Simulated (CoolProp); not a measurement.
The fluid at 298.15 K and 0.23 MPa expands adiabatically to 0.0219 MPa with isentropic efficiency 0.8. The same conditions are run with several fluids, on thermodynamics alone (safety and materials aside).

Values from CoolProp's reference Helmholtz-energy equation of state of each fluid (C3F8 (R218): Lemmon 2006; R227EA: Lemmon 2016; dry air: Lemmon 2000; CHF3 (R23): Penoncello 2003). Blends and air are pseudo-pure fits.

```json
[
 {"fluid": "C3F8 (R218)", "work (kJ/kg)": "22.6", "final temperature (K)": "265.8", "final density (kg/m³)": "1.88"},
 {"fluid": "R227EA", "work (kJ/kg)": "24.6", "final temperature (K)": "262.3", "final density (kg/m³)": "1.72"},
 {"fluid": "dry air", "work (kJ/kg)": "117", "final temperature (K)": "181.1", "final density (kg/m³)": "0.422"},
 {"fluid": "CHF3 (R23)", "work (kJ/kg)": "53.8", "final temperature (K)": "215.3", "final density (kg/m³)": "0.861"}
]
```
